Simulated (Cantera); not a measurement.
Source: NASA polynomial tables (part measured, part estimated), evaluated in Cantera. Values are per mole of reaction as written; species without (g) are pure solids or liquids, kept so even where they would boil at 1 bar.

Li2O + N2(g) ⇌ N2O(g) + 2 Li

```json
[
 {"T (K)": "300", "ΔH° (kJ)": "680.3", "ΔS° (J/K)": "48.7", "ΔG° (kJ)": "665.7", "log10 K": "-115.90", "condensed phases": "Li2O(s), Li(s)"},
 {"T (K)": "1300", "ΔH° (kJ)": "…", "ΔS° (J/K)": "…", "ΔG° (kJ)": "…", "log10 K": "…", "condensed phases": "Li2O(s), Li(l)"},
 {"T (K)": "1400", "ΔH° (kJ)": "683.0", "ΔS° (J/K)": "61.9", "ΔG° (kJ)": "596.4", "log10 K": "-22.25", "condensed phases": "Li2O(s), Li(l)"},
 {"T (K)": "1500", "ΔH° (kJ)": "…", "ΔS° (J/K)": "…", "ΔG° (kJ)": "…", "log10 K": "…", "condensed phases": "Li2O(s), Li(l)"},
 {"T (K)": "1600", "ΔH° (kJ)": "680.4", "ΔS° (J/K)": "60.1", "ΔG° (kJ)": "584.1", "log10 K": "-19.07", "condensed phases": "Li2O(s), Li(l)"},
 {"T (K)": "1700", "ΔH° (kJ)": "…", "ΔS° (J/K)": "…", "ΔG° (kJ)": "…", "log10 K": "…", "condensed phases": "Li2O(s), Li(l)"}
]
```

Some entries are withheld; supply them.


- 1300, ΔH° (kJ): 684.3
- 1300, ΔS° (J/K): 62.8
- 1300, ΔG° (kJ): 602.6
- 1300, log10 K: -24.21
- 1500, ΔH° (kJ): 681.7
- 1500, ΔS° (J/K): 61.0
- 1500, ΔG° (kJ): 590.2
- 1500, log10 K: -20.55
- 1700, ΔH° (kJ): 679.0
- 1700, ΔS° (J/K): 59.3
- 1700, ΔG° (kJ): 578.2
- 1700, log10 K: -17.76
